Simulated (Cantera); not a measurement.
An isothermal, constant-pressure homogeneous reactor starts with C₂H₄ : O₂ : N₂ = 0.0034 : 0.0023 : 1 (molar parts), equivalence ratio 4.4, at 1275 K and 2.40 bar.

Cantera simulation using GRI-Mech 3.0 (53 species, 325 reactions); the numbers are that mechanism's predictions, not measurements. GRI-Mech 3.0 was tuned for natural gas; its chemistry of ethylene as a main component is partial and can be far from experiment. GRI-Mech 3.0 stops at C3 and has no aromatics, soot or wall deposition, so with more carbon than oxygen in the feed, carbon stays in small species such as C2H2 where larger ones or solid carbon would form.

Task: Predict: x(C₂H₄) at 70.0 s; x(CH₂CO) at 70.0 s; x(CO₂) at 70.0 s; x(HCN) at 70.0 s.

Result: 
| Property | Result |
|---|---|
| x(C₂H₄) at 70.0 s | 4.62e-5 (gas-phase equilibrium 1.45e-6) |
| x(CH₂CO) at 70.0 s | 3.39e-8 (gas-phase equilibrium 1.42e-10) |
| x(CO₂) at 70.0 s | 0.000285 (gas-phase equilibrium 3.02e-9) |
| x(HCN) at 70.0 s | 1.50e-7 (gas-phase equilibrium 0.00204) |
